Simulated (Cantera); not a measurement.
A closed system holds: 1 mol SiC, 0.02 mol N2O, a varied amount of N2, at 1.33 mbar.

Method: chemical equilibrium by Gibbs-energy minimisation in Cantera with the NASA 1993 tables (ideal gas, pure condensed phases). Candidate condensed phases: C, Si, SiC, SiO2, Si2N2O, Si3N4; 34 gas species. Mutual solubility and eutectic melting of coexisting phases are not modelled. Rates play no part.

Stable condensed phases, one row left out:

```
T in K \ n(N2) in mol
          71  91 120 150 190 250 320 410
   2223    A   A   A   A   A   A   A   A
   2123    B   A   A   A   A   A   A   A
   2023    B   B   B   B   B   B   B   A
   1923    B   B   B   B   B   B   B   B
   1823    C   C   C   C   C   B   B   B
   1723    C   C   C   C   C   C   C   C
   1623    C   C   C   C   C   C   C   C
   1523    D   D   D   D   D   D   D   D
   1423    E   D   D   D   D   D   D   D
   1323    F   F   F   E   E   D   D   D
   1123    G   G   G   G   G   G   G   G
   1023    G   G   G   G   G   G   G   G
    923    G   G   G   G   G   G   G   G
```

A: C; B: C + SiC; C: SiC; D: SiC + Si3N4; E: SiC + Si2N2O + Si3N4; F: SiC + Si2N2O; G: C + Si2N2O + Si3N4.

**Question.** Give the row for 1223 K.

**Answer.** 71: C + Si2N2O + Si3N4; 91: C + Si2N2O + Si3N4; 120: C + Si2N2O + Si3N4; 150: C + Si2N2O + Si3N4; 190: C + Si2N2O + Si3N4; 250: C + Si2N2O + Si3N4; 320: C + Si2N2O + Si3N4; 410: C + Si2N2O + Si3N4.
